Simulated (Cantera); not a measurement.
**Thermodynamics of hydrogen reduction and annealing atmospheres, feed SiO2 + H2**

Input: 1 mol SiO2, a varied amount of H2, held at 1.00 bar.

These are equilibrium values from Cantera (NASA tables, ideal gas, pure condensed phases), not measurements of a reactor. Candidate condensed phases: H2O, Si, SiO2; 18 gas species. The tables hold silica as quartz up to 1696 K and as liquid above; real silica turns to tridymite and cristobalite and melts near 1996 K. Equilibrium is a limit: real reactors are often held back by kinetics, nucleation or transport.

Q: Map the stable condensed phases over T = 327, 527, 727, 927, 1127, 1327, 1527, 1727, 1927 °C and n(H2) in mol = 2.1, 3.6, 6.3, 11, 19, 33, 57, 99, 170, 300, 510, 890.

A: 
```
T in °C \ n(H2) in mol
         2.1 3.6 6.3  11  19  33  57  99 170 300 510 890
   1927    A   A   A   A   A   B   B   B   B   B   B   B
   1727    A   A   A   A   A   A   A   A   B   B   B   B
   1527    A   A   A   A   A   A   A   A   A   A   A   B
   1327    A   A   A   A   A   A   A   A   A   A   A   A
   1127    A   A   A   A   A   A   A   A   A   A   A   A
    927    A   A   A   A   A   A   A   A   A   A   A   A
    727    A   A   A   A   A   A   A   A   A   A   A   A
    527    A   A   A   A   A   A   A   A   A   A   A   A
    327    A   A   A   A   A   A   A   A   A   A   A   A
```
A: SiO2; B: gas only.
